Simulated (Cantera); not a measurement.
Feed: 1 mol CHF₃, 0.04 mol Si, equilibrated at 725 °C and 0.0110 bar.

These are equilibrium values from Cantera (NASA tables, ideal gas, pure condensed phases), not measurements of a reactor. Candidate condensed phases: C, C₆H₆, C₇H₈, C₈H₁₈, Si, SiC; 113 gas species. Gases not in the tables: C₂F₆ and larger saturated fluorocarbons. The numbers say what is thermodynamically allowed, not how fast it happens.

Base state: HF 0.667, CF₄ 0.307, SiF₄ 0.0267 (mole fractions); condensed: C(graphite).

Q: What changes in the equilibrium state with this change: CHF₃ replaced by CH₃F?

A: 
```json
[
 {"species": "H₂", "before": "<1e-9", "after": "0.551"},
 {"species": "HF", "before": "0.667", "after": "0.429"},
 {"species": "SiF₄", "before": "0.0267", "after": "0.0204"},
 {"species": "CF₄", "before": "0.307", "after": "<1e-9"},
 {"species": "CH₄", "before": "<1e-9", "after": "0.000325"},
 {"species": "C(graphite), mol", "before": "0.540", "after": "0.999"}
]
```

Q: What changes in the equilibrium state with this change: Si from 0.04 to 0.026 mol?

A: 
| species | before | after |
|---|---|---|
| HF | 0.667 | 0.667 |
| CF₄ | 0.307 | 0.316 |
| SiF₄ | 0.0267 | 0.0173 |
| C(graphite), mol | 0.540 | 0.526 |

Q: What changes in the equilibrium state with this change: Si from 0.04 to 0.024 mol?

A: 
```
species           before   after
----------------  ------  ------
HF                 0.667   0.667
CF₄                0.307   0.317
SiF₄              0.0267  0.0160
C(graphite), mol   0.540   0.524
```
